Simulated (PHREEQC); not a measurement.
PHREEQC input (ion-association model, wateq4f.dat):

```
SOLUTION_SPECIES
  PO4-3 + 3H+ = H3PO4  # constants of phreeqc.dat
    -log_k 21.721
    -delta_h -10.1 kJ
SOLUTION 1
  temp 6.4
  units mol/kgw
  pH 7 charge
  F 0.294
  N(-3) 0.075
  Si 0.024
  P 0.00096
  S(6) 0.0059
END
```

Output (species under 1e-12 mol/kgw left out):

```
Initial solution 1.

-----------------------------Solution composition------------------------------

	Elements           Molality       Moles

	F                 2.940e-01   2.940e-01
	N(-3)             7.500e-02   7.500e-02
	P                 9.600e-04   9.600e-04
	S(6)              5.900e-03   5.900e-03
	Si                2.400e-02   2.400e-02

----------------------------Description of solution----------------------------

                                       pH  =   2.289      Charge balance
                                       pe  =   4.000
                        Activity of water  =   0.996
                 Ionic strength (mol/kgw)  =   1.077e-01
                       Mass of water (kg)  =   1.000e+00
                 Total alkalinity (eq/kg)  =  -2.318e-01
                       Temperature (°C)  =   6.40
                  Electrical balance (eq)  =   2.843e-10
 Percent error, 100*(Cat-|An|)/(Cat+|An|)  =   0.00
                               Iterations  =  12
                                  Total H  = 1.114501e+02
                                  Total O  = 5.553366e+01

----------------------------Distribution of species----------------------------

                                               Log       Log       Log    mole V
   Species          Molality    Activity  Molality  Activity     Gamma  cm³/mol

   H+              6.215e-03   5.135e-03    -2.207    -2.289    -0.083      0.00
   H2O             5.551e+01   9.961e-01     1.744    -0.002     0.000     18.02
F             2.940e-01
   HF              7.196e-02   7.377e-02    -1.143    -1.132     0.011     (0)
   H2F2            2.629e-02   2.695e-02    -1.580    -1.569     0.011     (0)
   SiF6-2          2.400e-02   9.046e-03    -1.620    -2.044    -0.424     (0)
   F-              1.734e-02   1.321e-02    -1.761    -1.879    -0.118     (0)
   HF2-            4.059e-03   3.091e-03    -2.392    -2.510    -0.118     (0)
N(-3)         7.500e-02
   NH4+            7.363e-02   5.763e-02    -1.133    -1.239    -0.106     (0)
   NH4SO4-         1.374e-03   1.076e-03    -2.862    -2.968    -0.106     (0)
   NH3             1.570e-09   1.570e-09    -8.804    -8.804     0.000     (0)
P             9.600e-04
   H2PO4-          6.579e-04   5.189e-04    -3.182    -3.285    -0.103     (0)
   H3PO4           3.021e-04   3.097e-04    -3.520    -3.509     0.011     (0)
   HPO4-2          1.489e-08   5.614e-09    -7.827    -8.251    -0.424     (0)
S(6)          5.900e-03
   SO4-2           3.884e-03   1.450e-03    -2.411    -2.839    -0.428     (0)
   NH4SO4-         1.374e-03   1.076e-03    -2.862    -2.968    -0.106     (0)
   HSO4-           6.422e-04   4.988e-04    -3.192    -3.302    -0.110     (0)
Si            2.400e-02
   SiF6-2          2.400e-02   9.046e-03    -1.620    -2.044    -0.424     (0)

------------------------------Saturation indices-------------------------------

  Phase               SI** log IAP   log K(279 K,   1 atm)

  Chalcedony       -8.80    -12.59   -3.78  SiO2
  Cristobalite     -8.73    -12.59   -3.86  SiO2
  H2(g)           -12.58    -15.64   -3.06  H2
  H2O(g)           -2.02     -0.00    2.02  H2O
  NH3(g)          -10.97     -8.80    2.17  NH3
  O2(g)           -64.77    -67.50   -2.73  O2
  Quartz           -8.31    -12.59   -4.27  SiO2
  Silicagel        -9.35    -12.59   -3.23  SiO2
  SiO2(a)          -9.71    -12.59   -2.87  SiO2

**For a gas, SI = log10(fugacity). Fugacity = pressure * phi / 1 atm.
  For ideal gases, phi = 1.
```

Precipitation was switched off in this run. wateq4f.dat counts part of the HF as a dimer, H2F2, which phreeqc.dat doesn't know; its constant is uncertain. H3PO4, which wateq4f.dat lacks, is added to it with the constant of phreeqc.dat. Away from 25 °C the constants follow the database's enthalpies or fits; those with neither stay at their 25 °C values. SiF6-2 is the database's only silicon fluoride. Rows of some solids may be left out of the saturation table. The pe isn't typed and stays at its default of 4, so the indices of metals, sulfur and redox gases mean little. Solids whose constants lack an enthalpy keep their 25 °C log K in the table.
